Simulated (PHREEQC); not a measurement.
Predominance of Cu at 25 °C: total Cu 0.0002 mol/kgw, in an inert sodium salt; pH is set by adding NaOH or an inert acid, and the ionic strength runs from 0.10 to 0.67 mol/kgw over the map. No CO2 enters from the air. The second axis is log10 of total S(6) in mol/kgw; Cu is present as Cu(2), under 0.21 atm of O2. Only these solids could form: Tenorite, Brochantite, Antlerite, Chalcanthite.  Each point names the form that holds most of the Cu.

Model: ion-association model, wateq4f.dat, run in PHREEQC.

```
log total S(6) | pH from 1 to 13 in steps of 1
  -0.9 | 2222221111111
 -1.23 | 2222231111111
 -1.57 | 2222231111111
  -1.9 | 2222231111111
 -2.23 | 2222231111111
 -2.57 | 2222221111111
  -2.9 | 2222221111111
 -3.23 | 2222221111111
 -3.57 | 2222221111111
  -3.9 | 2222221111111
 -4.23 | 2222221111111
 -4.57 | 2222221111111
  -4.9 | 2222221111111
```

Key: 1 = Tenorite (solid), 2 = Cu+2, 3 = Brochantite (solid).

Phases and species missing from the database can't appear, and slow reactions may keep a real system off this map.
